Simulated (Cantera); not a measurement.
Source: NASA polynomial tables (part measured, part estimated), evaluated in Cantera. Values are per mole of reaction as written; species without (g) are pure solids or liquids, kept so even where they would boil at 1 bar.

Question: Between 425 and 550 K, where is each reaction favourable under standard conditions?
- TiCl₄ = Ti + 4 Cl(g)
- H₂(g) + TiCl₂ = Ti + 2 HCl(g)

Answer: 
- TiCl₄ = Ti + 4 Cl(g): ΔG° is 1104 kJ at 425 K and 1051 kJ at 550 K; it stays positive (K < 1). ΔH° is 1282 kJ and ΔS° 421 J/K at 550 K.
- H₂(g) + TiCl₂ = Ti + 2 HCl(g): ΔG° is 252 kJ at 425 K and 230 kJ at 550 K; it stays positive (K < 1). ΔH° is 326 kJ and ΔS° 176 J/K at 550 K.
